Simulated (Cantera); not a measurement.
Input: 1 mol C2H4, 0.047 mol O2, 13 mol N2, held at 600 K and 0.100 bar.

Method: chemical equilibrium by Gibbs-energy minimisation in Cantera with the NASA 1993 tables (ideal gas, pure condensed phases). Kinetics and transport are ignored.

| species | before | after |
|---|---|---|
| N2 | 0.897 | 0.861 |
| H2 | 0.0612 | 0.132 |
| CO | 4.94e-5 | 0.00623 |
| CH4 | 0.0353 | 5.09e-6 |
| HCN | <1e-9 | 0.000298 |
| CO2 | 0.000140 | 3.22e-9 |
| H2O | 0.00616 | 1.70e-7 |
| H | <1e-9 | 1.49e-5 |
| NH3 | 5.96e-5 | 2.99e-7 |
| C(graphite), mol | 1.49 | 1.90 |
Gas species are given as mole fractions.

Question: What was changed between the two runs?
A. temperature from 600 K to 625 K
B. temperature from 600 K to 2925 K
C. temperature from 600 K to 1475 K
D. C2H4 replaced by toluene

Answer: C, temperature from 600 K to 1475 K
